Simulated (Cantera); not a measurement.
Input: 1 mol SiC, 0.01 mol C, a varied amount of H₂, at 0.0100 bar.

Points: T (K) = 1798, 1848, 1898, 1948, 1998, 2048, 2098, 2148, 2198, 2248, 2298, 2348, 2398, 2448; n(H2) (mol) = 0.013, 0.021, 0.034, 0.055, 0.088, 0.14, 0.23, 0.37, 0.59, 0.95, 1.5.

Cantera's Mixture.equilibrate('TP', solver="vcs", rtol=1e-11, max_steps=5000) on the NASA tables stopped like this:

```
ERROR: FAILURE its = 5001!

*******************************************************************************
CanteraError thrown by MultiPhase::equilibrate:
VCS solver failed. Return code: -1
*******************************************************************************
```

### Question
What got this run through?

### Answer
One answer among several that fit: The failure is numerical, not chemical. The same input converged with solver="gibbs", rtol=1e-10, max_steps=50000, and the result passed a check of the equilibrium conditions:
```
   1798      0.013  C(gr) + SiC(b)
   1798      0.021  C(gr) + SiC(b)
   1798      0.034  C(gr) + SiC(b)
   1798      0.055  C(gr) + SiC(b)
   1798      0.088  C(gr) + SiC(b)
   1798       0.14  C(gr) + SiC(b)
   1798       0.23  C(gr) + SiC(b)
   1798       0.37  C(gr) + SiC(b)
   1798       0.59  C(gr) + SiC(b)
   1798       0.95  C(gr) + SiC(b)
   1798        1.5  C(gr) + SiC(b)
   1848      0.013  C(gr) + SiC(b)
   1848      0.021  C(gr) + SiC(b)
   1848      0.034  C(gr) + SiC(b)
   1848      0.055  C(gr) + SiC(b)
   1848      0.088  C(gr) + SiC(b)
   1848       0.14  C(gr) + SiC(b)
   1848       0.23  C(gr) + SiC(b)
   1848       0.37  C(gr) + SiC(b)
   1848       0.59  C(gr) + SiC(b)
   1848       0.95  C(gr) + SiC(b)
   1848        1.5  C(gr) + SiC(b)
   1898      0.013  C(gr) + SiC(b)
   1898      0.021  C(gr) + SiC(b)
   1898      0.034  C(gr) + SiC(b)
   1898      0.055  C(gr) + SiC(b)
   1898      0.088  C(gr) + SiC(b)
   1898       0.14  C(gr) + SiC(b)
   1898       0.23  C(gr) + SiC(b)
   1898       0.37  C(gr) + SiC(b)
   1898       0.59  C(gr) + SiC(b)
   1898       0.95  C(gr) + SiC(b)
   1898        1.5  C(gr) + SiC(b)
   1948      0.013  C(gr) + SiC(b)
   1948      0.021  C(gr) + SiC(b)
   1948      0.034  C(gr) + SiC(b)
   1948      0.055  C(gr) + SiC(b)
   1948      0.088  C(gr) + SiC(b)
   1948       0.14  C(gr) + SiC(b)
   1948       0.23  C(gr) + SiC(b)
   1948       0.37  C(gr) + SiC(b)
   1948       0.59  C(gr) + SiC(b)
   1948       0.95  C(gr) + SiC(b)
   1948        1.5  C(gr) + SiC(b)
   1998      0.013  C(gr) + SiC(b)
   1998      0.021  C(gr) + SiC(b)
   1998      0.034  C(gr) + SiC(b)
   1998      0.055  C(gr) + SiC(b)
   1998      0.088  C(gr) + SiC(b)
   1998       0.14  C(gr) + SiC(b)
   1998       0.23  C(gr) + SiC(b)
   1998       0.37  C(gr) + SiC(b)
   1998       0.59  C(gr) + SiC(b)
   1998       0.95  C(gr) + SiC(b)
   1998        1.5  C(gr) + SiC(b)
   2048      0.013  C(gr) + SiC(b)
   2048      0.021  C(gr) + SiC(b)
   2048      0.034  C(gr) + SiC(b)
   2048      0.055  C(gr) + SiC(b)
   2048      0.088  C(gr) + SiC(b)
   2048       0.14  C(gr) + SiC(b)
   2048       0.23  C(gr) + SiC(b)
   2048       0.37  C(gr) + SiC(b)
   2048       0.59  C(gr) + SiC(b)
   2048       0.95  C(gr) + SiC(b)
   2048        1.5  C(gr) + SiC(b)
   2098      0.013  C(gr) + SiC(b)
   2098      0.021  C(gr) + SiC(b)
   2098      0.034  C(gr) + SiC(b)
   2098      0.055  C(gr) + SiC(b)
   2098      0.088  C(gr) + SiC(b)
   2098       0.14  C(gr) + SiC(b)
   2098       0.23  C(gr) + SiC(b)
   2098       0.37  C(gr) + SiC(b)
   2098       0.59  C(gr) + SiC(b)
   2098       0.95  C(gr) + SiC(b)
   2098        1.5  C(gr) + SiC(b)
   2148      0.013  C(gr) + SiC(b)
   2148      0.021  C(gr) + SiC(b)
   2148      0.034  C(gr) + SiC(b)
   2148      0.055  C(gr) + SiC(b)
   2148      0.088  C(gr) + SiC(b)
   2148       0.14  C(gr) + SiC(b)
   2148       0.23  C(gr) + SiC(b)
   2148       0.37  C(gr) + SiC(b)
   2148       0.59  C(gr) + SiC(b)
   2148       0.95  C(gr) + SiC(b)
   2148        1.5  C(gr) + SiC(b)
   2198      0.013  C(gr) + SiC(b)
   2198      0.021  C(gr) + SiC(b)
   2198      0.034  C(gr) + SiC(b)
   2198      0.055  C(gr) + SiC(b)
   2198      0.088  C(gr) + SiC(b)
   2198       0.14  C(gr) + SiC(b)
   2198       0.23  C(gr) + SiC(b)
   2198       0.37  C(gr) + SiC(b)
   2198       0.59  C(gr) + SiC(b)
   2198       0.95  C(gr) + SiC(b)
   2198        1.5  C(gr) + SiC(b)
   2248      0.013  C(gr) + SiC(b)
   2248      0.021  C(gr) + SiC(b)
   2248      0.034  C(gr) + SiC(b)
   2248      0.055  C(gr) + SiC(b)
   2248      0.088  C(gr) + SiC(b)
   2248       0.14  C(gr) + SiC(b)
   2248       0.23  C(gr) + SiC(b)
   2248       0.37  C(gr) + SiC(b)
   2248       0.59  C(gr) + SiC(b)
   2248       0.95  C(gr) + SiC(b)
   2248        1.5  C(gr) + SiC(b)
   2298      0.013  C(gr) + SiC(b)
   2298      0.021  C(gr) + SiC(b)
   2298      0.034  C(gr) + SiC(b)
   2298      0.055  C(gr) + SiC(b)
   2298      0.088  C(gr) + SiC(b)
   2298       0.14  C(gr) + SiC(b)
   2298       0.23  C(gr) + SiC(b)
   2298       0.37  C(gr) + SiC(b)
   2298       0.59  C(gr) + SiC(b)
   2298       0.95  C(gr) + SiC(b)
   2298        1.5  C(gr) + SiC(b)
   2348      0.013  C(gr) + SiC(b)
   2348      0.021  C(gr) + SiC(b)
   2348      0.034  C(gr) + SiC(b)
   2348      0.055  C(gr) + SiC(b)
   2348      0.088  C(gr) + SiC(b)
   2348       0.14  C(gr) + SiC(b)
   2348       0.23  C(gr) + SiC(b)
   2348       0.37  C(gr) + SiC(b)
   2348       0.59  C(gr) + SiC(b)
   2348       0.95  C(gr) + SiC(b)
   2348        1.5  C(gr) + SiC(b)
   2398      0.013  C(gr) + SiC(b)
   2398      0.021  C(gr) + SiC(b)
   2398      0.034  C(gr) + SiC(b)
   2398      0.055  C(gr) + SiC(b)
   2398      0.088  C(gr) + SiC(b)
   2398       0.14  C(gr) + SiC(b)
   2398       0.23  C(gr) + SiC(b)
   2398       0.37  C(gr) + SiC(b)
   2398       0.59  C(gr) + SiC(b)
   2398       0.95  C(gr) + SiC(b)
   2398        1.5  C(gr) + Si
```

The gas is ideal and each condensed phase is pure.
